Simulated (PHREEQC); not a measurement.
PHREEQC input (ion-association model, wateq4f.dat):

```
SOLUTION 1
  temp 80
  units mmol/kgw
  pH 7 charge
  F 40.9
  N(-3) 19.4
  Si 0.0032
END
```

Output (species under 1e-08 mol/kgw left out):

```
Initial solution 1.

-----------------------------Solution composition------------------------------

	Elements           Molality       Moles

	F                 4.090e-02   4.090e-02
	N(-3)             1.940e-02   1.940e-02
	Si                3.200e-06   3.200e-06

----------------------------Description of solution----------------------------

                                       pH  =   3.548      Charge balance
                                       pe  =   4.000
                        Activity of water  =   0.999
                 Ionic strength (mol/kgw)  =   1.972e-02
                       Mass of water (kg)  =   1.000e+00
                 Total alkalinity (eq/kg)  =  -2.150e-02
                       Temperature (°C)  =  80.00
                  Electrical balance (eq)  =   2.069e-18
 Percent error, 100*(Cat-|An|)/(Cat+|An|)  =   0.00
                               Iterations  =  11
                                  Total H  = 1.111115e+02
                                  Total O  = 5.550622e+01

----------------------------Distribution of species----------------------------

                                               Log       Log       Log    mole V
   Species          Molality    Activity  Molality  Activity     Gamma  cm³/mol

   H+              3.220e-04   2.829e-04    -3.492    -3.548    -0.056      0.00
   H2O             5.551e+01   9.990e-01     1.744    -0.000     0.000     18.54
F             4.090e-02
   HF              1.942e-02   1.951e-02    -1.712    -1.710     0.002     (0)
   F-              1.819e-02   1.553e-02    -1.740    -1.809    -0.069     (0)
   HF2-            1.521e-03   1.298e-03    -2.818    -2.887    -0.069     (0)
   H2F2            1.126e-04   1.131e-04    -3.948    -3.946     0.002     (0)
   SiF6-2          3.199e-06   1.761e-06    -5.495    -5.754    -0.259     (0)
N(-3)         1.940e-02
   NH4+            1.940e-02   1.663e-02    -1.712    -1.779    -0.067     (0)
   NH3             8.686e-07   8.686e-07    -6.061    -6.061     0.000     (0)
Si            3.200e-06
   SiF6-2          3.199e-06   1.761e-06    -5.495    -5.754    -0.259     (0)

------------------------------Saturation indices-------------------------------

  Phase               SI** log IAP   log K(353 K,   1 atm)

  Chalcedony       -6.02     -9.03   -3.01  SiO2
  Cristobalite     -6.07     -9.03   -2.96  SiO2
  H2(g)           -15.10    -18.45   -3.35  H2
  H2O(g)           -0.31     -0.00    0.31  H2O
  NH3(g)           -6.90     -6.06    0.84  NH3
  O2(g)           -37.40    -40.50   -3.11  O2
  Quartz           -5.74     -9.03   -3.30  SiO2
  Silicagel        -6.52     -9.03   -2.51  SiO2
  SiO2(a)          -6.70     -9.03   -2.33  SiO2

**For a gas, SI = log10(fugacity). Fugacity = pressure * phi / 1 atm.
  For ideal gases, phi = 1.
```

This is a speciation only: nothing precipitates in the calculation. Constants without temperature data keep their 25 °C values here. SiF6-2 is the database's only silicon fluoride. Rows of some solids may be left out of the saturation table. The pe isn't typed and stays at its default of 4, so the indices of metals, sulfur and redox gases mean little. Solids whose constants lack an enthalpy keep their 25 °C log K in the table.
